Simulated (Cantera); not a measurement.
Feed: 1 mol C₂F₆, 0.051 mol HCl, at 3025 °C and 4.43 Torr.

Equilibrium computed with Cantera from the NASA thermochemical tables; the gas is ideal and each condensed phase is pure. Candidate condensed phases: C, C₆H₆, C₇H₈, C₈H₁₈; 118 gas species. The feed counts by its element totals alone. The numbers say what is thermodynamically allowed, not how fast it happens.

Base state: F 0.810, CF 0.0623, C₃ 0.0518, C 0.0430, C₂ 0.0147, Cl 0.00751, HF 0.00586, CF₂ 0.00233 (mole fractions); condensed: gas only.

Problem. What changes in the equilibrium state with this change: temperature from 3025 °C to 2752 °C?

Solution. 
```json
[
 {"species": "F", "before": "0.810", "after": "0.798"},
 {"species": "CF", "before": "0.0623", "after": "0.0916"},
 {"species": "C₃", "before": "0.0518", "after": "0.0576"},
 {"species": "C", "before": "0.0430", "after": "0.0102"},
 {"species": "CF₂", "before": "0.00233", "after": "0.0190"},
 {"species": "C₂", "before": "0.0147", "after": "0.00624"},
 {"species": "CF₃", "before": "4.47e-7", "after": "1.18e-5"},
 {"species": "C₂F₂", "before": "1.08e-6", "after": "1.07e-5"}
]
```

Problem. What changes in the equilibrium state with this change: HCl from 0.051 to 0.23 mol?

Solution. 
```tsv
species	before	after
F	0.810	0.766
CF	0.0623	0.0584
C₃	0.0518	0.0503
Cl	0.00751	0.0327
HF	0.00586	0.0252
C₂	0.0147	0.0144
C	0.0430	0.0426
HCl	8.20e-7	1.63e-5
H	0.00164	0.00746
```
